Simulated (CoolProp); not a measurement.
Vapour-liquid equilibrium of R134a (1) + CF3OCH3 (HFE-143m) (2) at 0.204 MPa; x and y are mole fractions of (1).

Values from CoolProp's multi-fluid Helmholtz-energy mixture model, Tillner-Roth 1994 and Akasaka 2012; pair parameters Bell 2016.

| x | bubble temperature (K) | y at the bubble point | dew temperature at overall composition x (K) | liquid density (mol/L) |
|---|---|---|---|---|
| 0.05 | 266.6 | 0.059 | 266.6 | 11.93 |
| 0.15 | … | 0.172 | … | … |
| 0.25 | 265.6 | 0.279 | 265.7 | 12.14 |
| 0.35 | 265.2 | 0.381 | 265.3 | … |
| 0.45 | 264.8 | … | 264.9 | 12.36 |
| 0.55 | 264.5 | … | 264.6 | 12.47 |
| 0.65 | 264.3 | … | 264.3 | 12.59 |
| 0.75 | 264.0 | 0.765 | 264.1 | 12.70 |
| 0.85 | 263.8 | … | 263.8 | 12.82 |
| 0.95 | 263.7 | 0.953 | 263.7 | 12.93 |

Fill in the missing entries.


- 0.15, bubble temperature (K): 266.0
- 0.15, dew temperature at overall composition x (K): 266.1
- 0.15, liquid density (mol/L): 12.04
- 0.35, liquid density (mol/L): 12.25
- 0.45, y at the bubble point: 0.480
- 0.55, y at the bubble point: 0.576
- 0.65, y at the bubble point: 0.671
- 0.85, y at the bubble point: 0.859

No azeotrope shows between x = 0.05 and 0.95.

The pair parameters rest on a limited set of measurements; away from them the model extrapolates.
